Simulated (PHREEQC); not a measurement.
Part of a PHREEQC output (ion-association model, phreeqc.dat) (species under 1e-09 mol/kgw left out):

```
Initial solution 1.

-----------------------------Solution composition------------------------------

	Elements           Molality       Moles

	Cl                2.400e-04   2.400e-04
	Mg                5.200e-04   5.200e-04
	Mn(2)             8.700e-02   8.700e-02
	Na                7.000e-03   7.000e-03
	S(6)              9.102e-02   9.102e-02

----------------------------Description of solution----------------------------

                                       pH  =   4.225      Charge balance
                                       pe  =   4.000
    Specific Conductance (µS/cm,  45°C)  = 11351
                        Density (g/cm³)  =   1.00301
                               Volume (L)  =   1.01067
                        Activity of water  =   0.998
                 Ionic strength (mol/kgw)  =   1.795e-01
                       Mass of water (kg)  =   1.000e+00
                 Total alkalinity (eq/kg)  =  -2.400e-04
                       Temperature (°C)  =  45.00
                  Electrical balance (eq)  =  -1.706e-14
 Percent error, 100*(Cat-|An|)/(Cat+|An|)  =  -0.00
                               Iterations  =   9
                                  Total H  = 1.110127e+02
                                  Total O  = 5.587030e+01

----------------------------Distribution of species----------------------------

                                               Log       Log       Log    mole V
   Species          Molality    Activity  Molality  Activity     Gamma  cm³/mol

   H+              7.480e-05   5.955e-05    -4.126    -4.225    -0.099      0.00
   H2O             5.551e+01   9.976e-01     1.744    -0.001     0.000     18.19
Cl            2.400e-04
   Cl-             2.276e-04   1.628e-04    -3.643    -3.788    -0.145     18.70
   MnCl+           1.240e-05   9.155e-06    -4.907    -5.038    -0.132      0.41
Mg            5.200e-04
   MgSO4           3.230e-04   3.366e-04    -3.491    -3.473     0.018      6.42
   Mg+2            1.970e-04   6.677e-05    -3.705    -4.175    -0.470    -21.55
Mn(2)         8.700e-02
   MnSO4           4.468e-02   4.656e-02    -1.350    -1.332     0.018     15.67
   Mn+2            4.231e-02   1.380e-02    -1.374    -1.860    -0.487    -17.55
   MnCl+           1.240e-05   9.155e-06    -4.907    -5.038    -0.132      0.41
   MnOH+           3.708e-08   2.738e-08    -7.431    -7.563    -0.132     (0)
Na            7.000e-03
   Na+             6.513e-03   4.853e-03    -2.186    -2.314    -0.128     -0.19
   NaSO4-          4.874e-04   3.635e-04    -3.312    -3.440    -0.127     16.54
S(6)          9.102e-02
   SO4-2           4.537e-02   1.327e-02    -1.343    -1.877    -0.534     17.75
   MnSO4           4.468e-02   4.656e-02    -1.350    -1.332     0.018     15.67
   NaSO4-          4.874e-04   3.635e-04    -3.312    -3.440    -0.127     16.54
   MgSO4           3.230e-04   3.366e-04    -3.491    -3.473     0.018      6.42
   HSO4-           1.652e-04   1.228e-04    -3.782    -3.911    -0.129     41.58

------------------------------Saturation indices-------------------------------

  Phase               SI** log IAP   log K(318 K,   1 atm)

  H2(g)           -16.55    -19.68   -3.13  H2
  H2O(g)           -1.03     -0.00    1.03  H2O
  Halite           -7.69     -6.10    1.59  NaCl
  Hausmannite     -20.18     36.22   56.39  Mn3O4
  Manganite       -10.53     14.81   25.34  MnOOH
  O2(g)           -43.96    -46.97   -3.01  O2
  Pyrochroite      -8.61      6.59   15.20  Mn(OH)2
  Pyrolusite      -15.34     23.04   38.38  MnO2:H2O

**For a gas, SI = log10(fugacity). Fugacity = pressure * phi / 1 atm.
  For ideal gases, phi = 1.
```

**Question.** What share of the Cl does its main species hold, and what mean charge does dissolved Cl carry?

**Answer.** Cl- holds 95 % of the Cl; over all its species the charge per Cl is -0.90.

This is a speciation only: nothing precipitates in the calculation. Constants without temperature data keep their 25 °C values here. Rows of some solids may be left out of the saturation table. The pe isn't typed and stays at its default of 4, so the indices of metals, sulfur and redox gases mean little. Solids whose constants lack an enthalpy keep their 25 °C log K in the table.
